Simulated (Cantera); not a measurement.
What does this Cantera script print?

```python
import numpy as np
import cantera as ct

gas_names = """
    NO2 N2O O
""".split()
cond_names = """
    Cr2N(s) Cr2O3(s) Cr2O3(L) CrN(s)
""".split()


# ... load() reads the species with a 1 bar reference pressure and builds the phases ...
species = {s.name: s for s in load("nasa_gas.yaml", gas_names) + load("nasa_condensed.yaml", cond_names)}
# Each term lists the table entries of one substance; the one whose range holds T is used.
reactions = {
    '7 NO2(g) + 3 Cr2N = 3 Cr2O3 + 5 N2O(g)':
        [(-7, ['NO2']), (-3, ['Cr2N(s)']), (3, ['Cr2O3(s)', 'Cr2O3(L)']), (5, ['N2O'])],
    'N2O(g) + 2 Cr2O3 = 7 O(g) + 2 Cr2N':
        [(-1, ['N2O']), (-2, ['Cr2O3(s)', 'Cr2O3(L)']), (7, ['O']), (2, ['Cr2N(s)'])],
    '7 N2O(g) + 3 Cr2O3 = 8 NO2(g) + 6 CrN':
        [(-7, ['N2O']), (-3, ['Cr2O3(s)', 'Cr2O3(L)']), (8, ['NO2']), (6, ['CrN(s)'])],
}


def pick(names, T):
    return next(species[n] for n in names if species[n].thermo.min_temp <= T <= species[n].thermo.max_temp)


results = []
for label, terms in reactions.items():
    print(label)
    print("     T/K   dH/kJ  dS/(J/K)   dG/kJ   log10 K")
    for T in [775, 850, 925, 1000, 1075, 1150, 1225, 1300, 1375, 1450, 1525]:
        used = [(nu, pick(names, T)) for nu, names in terms]
        dH = sum(nu * s.thermo.h(T) for nu, s in used) / 1e6
        dS = sum(nu * s.thermo.s(T) for nu, s in used) / 1e3
        dG = dH - T * dS / 1e3
        logK = -dG * 1e6 / (ct.gas_constant * T * np.log(10))
        results.append((label, T, dH, dS, dG, logK, [s.name for _, s in used]))
        print(f"{T:8g} {dH:8.1f} {dS:8.1f} {dG:8.1f} {logK:8.2f}")
```

It prints:

```
7 NO2(g) + 3 Cr2N = 3 Cr2O3 + 5 N2O(g)
     T/K   dH/kJ  dS/(J/K)   dG/kJ   log10 K
     775  -2838.0   -488.3  -2459.6   165.77
     850  -2835.9   -485.7  -2423.1   148.90
     925  -2834.3   -483.8  -2386.8   134.78
    1000  -2833.0   -482.5  -2350.5   122.78
    1075  -2832.1   -481.6  -2314.4   112.45
    1150  -2831.4   -481.0  -2278.3   103.48
    1225  -2831.1   -480.8  -2242.2    95.61
    1300  -2831.2   -480.8  -2206.2    88.64
    1375  -2831.5   -481.0  -2170.1    82.44
    1450  -2832.2   -481.5  -2134.0    76.87
    1525  -2833.1   -482.1  -2097.9    71.86
N2O(g) + 2 Cr2O3 = 7 O(g) + 2 Cr2N
     T/K   dH/kJ  dS/(J/K)   dG/kJ   log10 K
     775   3691.1    896.4   2996.4  -201.95
     850   3692.2    897.8   2929.1  -180.00
     925   3693.5    899.2   2861.7  -161.60
    1000   3694.8    900.6   2794.2  -145.95
    1075   3696.2    902.0   2726.6  -132.48
    1150   3697.8    903.4   2658.9  -120.77
    1225   3699.5    904.8   2591.1  -110.48
    1300   3701.3    906.2   2523.2  -101.38
    1375   3703.3    907.7   2455.2   -93.27
    1450   3705.4    909.2   2387.0   -85.99
    1525   3707.7    910.7   2318.8   -79.42
7 N2O(g) + 3 Cr2O3 = 8 NO2(g) + 6 CrN
     T/K   dH/kJ  dS/(J/K)   dG/kJ   log10 K
     775   2391.8    341.1   2127.4  -143.39
     850   2389.7    338.5   2101.9  -129.17
     925   2387.7    336.3   2076.6  -117.27
    1000   2385.8    334.3   2051.5  -107.16
    1075   2383.9    332.5   2026.5   -98.47
    1150   2382.0    330.8   2001.6   -90.91
    1225   2380.2    329.2   1976.9   -84.29
    1300   2378.3    327.8   1952.2   -78.44
    1375   2376.6    326.4   1927.7   -73.23
    1450   2374.8    325.2   1903.3   -68.56
    1525   2373.1    324.0   1878.9   -64.36
```

Standard-state values (1 bar) from the NASA 1993 polynomials, evaluated with Cantera. Condensed species are held in their standard states even where they would react or evaporate.
